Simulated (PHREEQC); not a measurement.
**Leach liquor (model solution)**

A solution holds 0.0018 mol/kgw H2SO4, 0.067 mol/kgw ZnSO4 and 0.001 mol/kgw NiSO4, at 85 °C. Closed to the air; pH follows from the charge balance.

Computed with PHREEQC (ion-association model, wateq4f.dat).

### Question
Give the saturation index SI = log(IAP/K) of Morenosite (NiSO4:7H2O), Zincite(c) (ZnO), Goslarite (ZnSO4:7H2O), before anything precipitates. Which could form?

### Answer
Morenosite -3.85; Zincite(c) -3.92; Goslarite -2.50. All of them are undersaturated. (pH 3.25.)

At this temperature some constants are extrapolated from 25 °C, and those without enthalpy data are left unchanged.
